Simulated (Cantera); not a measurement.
Feed: 1 mol CHF₃, 0.087 mol HCl, 15 mol H₂, at 0.0190 bar.

These are equilibrium values from Cantera (NASA tables, ideal gas, pure condensed phases), not measurements of a reactor. Candidate condensed phases: C, C₆H₆, C₇H₈, C₈H₁₈; 135 gas species. Ions and electrons are included (thermal ionisation). Kinetics and transport are ignored. All values below are at 5000 K.

Base state: H 0.883, F 0.0847, C 0.0284, Cl 0.00247, HF 0.000620, H₂ 0.000358, e- 7.55e-5, C+ 6.69e-5 (mole fractions); condensed: gas only.

**Question.** What changes in the equilibrium state with this change: HCl from 0.087 to 0.014 mol?

**Answer.** 
| species | before | after |
|---|---|---|
| H | 0.883 | 0.885 |
| F | 0.0847 | 0.0851 |
| C | 0.0284 | 0.0285 |
| Cl | 0.00247 | 0.000400 |
| C₂ | 1.02e-5 | 1.03e-5 |
| CF | 1.31e-5 | 1.32e-5 |
